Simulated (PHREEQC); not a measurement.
Part of a PHREEQC output (ion-association model, phreeqc.dat) (species under 1e-09 mol/kgw left out):

```
Initial solution 1.

-----------------------------Solution composition------------------------------

	Elements           Molality       Moles

	Cl                2.600e-04   2.600e-04
	Cu(2)             6.800e-03   6.800e-03
	N(5)              5.600e-02   5.600e-02
	Na                2.600e-04   2.600e-04
	S(6)              6.800e-03   6.800e-03

----------------------------Description of solution----------------------------

                                       pH  =   1.366      Charge balance
                                       pe  =   4.000
    Specific Conductance (µS/cm,  32°C)  = 22847
                        Density (g/cm³)  =   0.99788
                               Volume (L)  =   1.00676
                        Activity of water  =   0.998
                 Ionic strength (mol/kgw)  =   7.262e-02
                       Mass of water (kg)  =   1.000e+00
                 Total alkalinity (eq/kg)  =  -5.600e-02
                       Temperature (°C)  =  32.00
                  Electrical balance (eq)  =  -2.515e-11
 Percent error, 100*(Cat-|An|)/(Cat+|An|)  =  -0.00
                               Iterations  =   8
                                  Total H  = 1.110684e+02
                                  Total O  = 5.570142e+01

----------------------------Distribution of species----------------------------

                                               Log       Log       Log    mole V
   Species          Molality    Activity  Molality  Activity     Gamma  cm³/mol

   H+              5.145e-02   4.305e-02    -1.289    -1.366    -0.077      0.00
   H2O             5.551e+01   9.979e-01     1.744    -0.001     0.000     18.11
Cl            2.600e-04
   Cl-             2.573e-04   2.025e-04    -3.589    -3.693    -0.104     18.46
   CuCl+           2.663e-06   2.103e-06    -5.575    -5.677    -0.103     -0.74
Cu(2)         6.800e-03
   Cu+2            6.367e-03   2.759e-03    -2.196    -2.559    -0.363    -26.09
   CuSO4           4.308e-04   4.380e-04    -3.366    -3.359     0.007     13.88
   CuCl+           2.663e-06   2.103e-06    -5.575    -5.677    -0.103     -0.74
N(5)          5.600e-02
   NO3-            5.600e-02   4.348e-02    -1.252    -1.362    -0.110     30.33
Na            2.600e-04
   Na+             2.590e-04   2.075e-04    -3.587    -3.683    -0.096     -0.83
   NaSO4-          1.000e-06   8.056e-07    -6.000    -6.094    -0.094     15.65
S(6)          6.800e-03
   HSO4-           4.555e-03   3.632e-03    -2.342    -2.440    -0.098     40.91
   SO4-2           1.813e-03   7.416e-04    -2.742    -3.130    -0.388     16.20
   CuSO4           4.308e-04   4.380e-04    -3.366    -3.359     0.007     13.88
   NaSO4-          1.000e-06   8.056e-07    -6.000    -6.094    -0.094     15.65

------------------------------Saturation indices-------------------------------

  Phase               SI** log IAP   log K(305 K,   1 atm)

  H2(g)           -10.80    -13.91   -3.12  H2
  H2O(g)           -1.33     -0.00    1.33  H2O
  Halite           -8.95     -7.38    1.58  NaCl
  O2(g)           -59.41    -62.35   -2.94  O2

**For a gas, SI = log10(fugacity). Fugacity = pressure * phi / 1 atm.
  For ideal gases, phi = 1.
```

**Question.** What share of the Cl does its main species hold, and what mean charge does dissolved Cl carry?

**Answer.** Cl- holds 99 % of the Cl; over all its species the charge per Cl is -0.98.

Precipitation was switched off in this run. Rows of some solids may be left out of the saturation table. The pe isn't typed and stays at its default of 4, so the indices of metals, sulfur and redox gases mean little. Solids whose constants lack an enthalpy keep their 25 °C log K in the table.
